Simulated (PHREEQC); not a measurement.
Model water analysis in mg/L, 25 °C, pH 4.13, pe 8.2:

| constituent | mg/L |
|---|---|
| Na | 318 |
| K | 182 |
| Ca | 239 |
| Mg | 47.7 |
| Cl | 352 |
| S(6) as SO4 | 1210 |
| Cu(2) | 0.388 |

Valence states are taken as typed.

Model: ion-association model, phreeqc.dat, run in PHREEQC.

Question: Give the saturation index SI = log(IAP/K) of Halite (NaCl), Gypsum (CaSO4:2H2O), Sylvite (KCl), before anything precipitates. Which could form?

Answer: Halite -5.61; Gypsum -0.44; Sylvite -5.42. All of them are undersaturated. (pH 4.13.)

A positive SI says that a solid can form, not how fast.
